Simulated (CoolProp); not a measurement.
The fluid at 298.15 K and 1.97 MPa flows at 0.39 m/s in a round tube of 2 mm bore and 0.25 µm roughness, fully developed (64/Re and Nu = 3.66 if laminar; Colebrook and Gnielinski if turbulent). The same conditions are run with several fluids, on thermodynamics alone (safety and materials aside).

The numbers come from the reference Helmholtz-energy equation of state of each fluid (water: Wagner 2002; R22: Kamei 1995; ethanol: Schroeder 2014; R143a: Lemmon and Jacobsen 2000; n-dodecane: Lemmon 2004) in CoolProp.

```
fluid       Reynolds number  Darcy friction factor  pressure drop (Pa/m)  heat-transfer coefficient (W/(m² K))  mass flow (kg/h)
----------  ---------------  ---------------------  --------------------  ------------------------------------  ----------------
water                   875                 0.0732                  2780                                  1110              4.40
R22                    7200                 0.0339                  1540                                  1470              5.28
ethanol                 560                  0.114                  3420                                   301              3.47
R143a                  6440                 0.0350                  1250                                  1260              4.13
n-dodecane              419                  0.153                  4340                                   249              3.30
```

Transport values come from each fluid's own correlations; those of R22, R143a are estimates that may be off by 10 % or more.
